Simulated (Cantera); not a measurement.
Input: 1 mol acetone, 0.41 mol NH₃, 1.4 mol N₂, held at 1125 K and 0.00150 bar.

Method: chemical equilibrium by Gibbs-energy minimisation in Cantera with the NASA 1993 tables (ideal gas, pure condensed phases). Candidate condensed phases: C, C₆H₆, C₇H₈, C₈H₁₈, H₂O; 136 gas species. The feed counts by its element totals alone. Kinetics and transport are ignored.

Base state: H₂ 0.581, N₂ 0.258, CO 0.161, CH₄ 1.46e-5, HCN 1.19e-5 (mole fractions); condensed: C(graphite).

Q: What changes in the equilibrium state with this change: temperature from 1125 K to 2148.15 K?

A: 
```json
[
 {"species": "H₂", "before": "0.581", "after": "0.514"},
 {"species": "N₂", "before": "0.258", "after": "0.243"},
 {"species": "CO", "before": "0.161", "after": "0.155"},
 {"species": "H", "before": "8.75e-7", "after": "0.0772"},
 {"species": "C₂H₂ (acetylene)", "before": "1.33e-8", "after": "0.000986"},
 {"species": "CN", "before": "<1e-9", "after": "4.34e-5"},
 {"species": "HNC", "before": "3.96e-8", "after": "0.000655"},
 {"species": "HCN", "before": "1.19e-5", "after": "0.00897"},
 {"species": "CH₄", "before": "1.46e-5", "after": "1.17e-7"},
 {"species": "C(graphite), mol", "before": "2.00", "after": "1.92"}
]
```
